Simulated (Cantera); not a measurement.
What does this Cantera script print?

```python
import numpy as np
import cantera as ct

gas_names = """
    F FO FO2 F2 F2O N NF NF2 NF3 NO NO2 NO3 N2 N2O O O2 O3 Si SiF SiF2 SiF3 SiF4 SiN SiO SiO2 Si2 Si2N
    Si3
""".split()
cond_names = """
    Si(cr) Si(L) SiO2(Lqz) SiO2(hqz) SiO2(L) Si2N2O(s) Si3N4(a)
""".split()


# ... load() reads the species with a 1 bar reference pressure and builds the phases ...
atoms = {
    'SiF4': {'Si': 1, 'F': 4},
    'NO': {'N': 1, 'O': 1},
}
top_T = {'Si2N2O(s)': 2100, 'Si3N4(a)': 2400}  # K; cautious upper limits of use, not melting points


# ... equilibrate(T, P, feed) seeds the gas with the atoms and calls Mixture.equilibrate('TP', solver="vcs", rtol=1e-11, max_steps=5000) ...
results = []
feed = {'SiF4': 1, 'NO': 2.6}  # mol
for P in [5, 17, 59, 210, 710, 2400, 8400, 29000, 100000]:
    for T in [1448, 1498, 1548, 1598, 1648, 1698, 1748, 1798, 1848, 1898, 1948, 1998, 2048, 2098]:
        mix = equilibrate(T, P, feed)
        results.append((T, P, feed, dict(zip(mix.species_names, mix.species_moles))))

for T, P, feed, n in results:
    print(f"{T:7g} {P:10.4g}  " + (" + ".join(c for c in cond_names if n.get(c, 0) > 1e-12) or "gas only"))
```

Result:

```
   1448          5  SiO2(hqz)
   1498          5  SiO2(hqz)
   1548          5  SiO2(hqz)
   1598          5  SiO2(hqz)
   1648          5  SiO2(hqz)
   1698          5  SiO2(L)
   1748          5  gas only
   1798          5  gas only
   1848          5  gas only
   1898          5  gas only
   1948          5  gas only
   1998          5  gas only
   2048          5  gas only
   2098          5  gas only
   1448         17  SiO2(hqz)
   1498         17  SiO2(hqz)
   1548         17  SiO2(hqz)
   1598         17  SiO2(hqz)
   1648         17  SiO2(hqz)
   1698         17  SiO2(L)
   1748         17  SiO2(L)
   1798         17  gas only
   1848         17  gas only
   1898         17  gas only
   1948         17  gas only
   1998         17  gas only
   2048         17  gas only
   2098         17  gas only
   1448         59  SiO2(hqz)
   1498         59  SiO2(hqz)
   1548         59  SiO2(hqz)
   1598         59  SiO2(hqz)
   1648         59  SiO2(hqz)
   1698         59  SiO2(L)
   1748         59  SiO2(L)
   1798         59  SiO2(L)
   1848         59  gas only
   1898         59  gas only
   1948         59  gas only
   1998         59  gas only
   2048         59  gas only
   2098         59  gas only
   1448        210  SiO2(hqz)
   1498        210  SiO2(hqz)
   1548        210  SiO2(hqz)
   1598        210  SiO2(hqz)
   1648        210  SiO2(hqz)
   1698        210  SiO2(L)
   1748        210  SiO2(L)
   1798        210  SiO2(L)
   1848        210  gas only
   1898        210  gas only
   1948        210  gas only
   1998        210  gas only
   2048        210  gas only
   2098        210  gas only
   1448        710  SiO2(hqz)
   1498        710  SiO2(hqz)
   1548        710  SiO2(hqz)
   1598        710  SiO2(hqz)
   1648        710  SiO2(hqz)
   1698        710  SiO2(L)
   1748        710  SiO2(L)
   1798        710  SiO2(L)
   1848        710  SiO2(L)
   1898        710  gas only
   1948        710  gas only
   1998        710  gas only
   2048        710  gas only
   2098        710  gas only
   1448       2400  SiO2(hqz)
   1498       2400  SiO2(hqz)
   1548       2400  SiO2(hqz)
   1598       2400  SiO2(hqz)
   1648       2400  SiO2(hqz)
   1698       2400  SiO2(L)
   1748       2400  SiO2(L)
   1798       2400  SiO2(L)
   1848       2400  SiO2(L)
   1898       2400  gas only
   1948       2400  gas only
   1998       2400  gas only
   2048       2400  gas only
   2098       2400  gas only
   1448       8400  SiO2(hqz)
   1498       8400  SiO2(hqz)
   1548       8400  SiO2(hqz)
   1598       8400  SiO2(hqz)
   1648       8400  SiO2(hqz)
   1698       8400  SiO2(L)
   1748       8400  SiO2(L)
   1798       8400  SiO2(L)
   1848       8400  SiO2(L)
   1898       8400  gas only
   1948       8400  gas only
   1998       8400  gas only
   2048       8400  gas only
   2098       8400  gas only
   1448    2.9e+04  SiO2(hqz)
   1498    2.9e+04  SiO2(hqz)
   1548    2.9e+04  SiO2(hqz)
   1598    2.9e+04  SiO2(hqz)
   1648    2.9e+04  SiO2(hqz)
   1698    2.9e+04  SiO2(L)
   1748    2.9e+04  SiO2(L)
   1798    2.9e+04  SiO2(L)
   1848    2.9e+04  SiO2(L)
   1898    2.9e+04  gas only
   1948    2.9e+04  gas only
   1998    2.9e+04  gas only
   2048    2.9e+04  gas only
   2098    2.9e+04  gas only
   1448      1e+05  SiO2(hqz)
   1498      1e+05  SiO2(hqz)
   1548      1e+05  SiO2(hqz)
   1598      1e+05  SiO2(hqz)
   1648      1e+05  SiO2(hqz)
   1698      1e+05  SiO2(L)
   1748      1e+05  SiO2(L)
   1798      1e+05  SiO2(L)
   1848      1e+05  SiO2(L)
   1898      1e+05  gas only
   1948      1e+05  gas only
   1998      1e+05  gas only
   2048      1e+05  gas only
   2098      1e+05  gas only
```

Equilibrium computed with Cantera from the NASA thermochemical tables; the gas is ideal and each condensed phase is pure. The tables' values for SiF2, SiF3 are old estimates. The tables hold silica as quartz up to 1696 K and as liquid above; real silica turns to tridymite and cristobalite and melts near 1996 K.
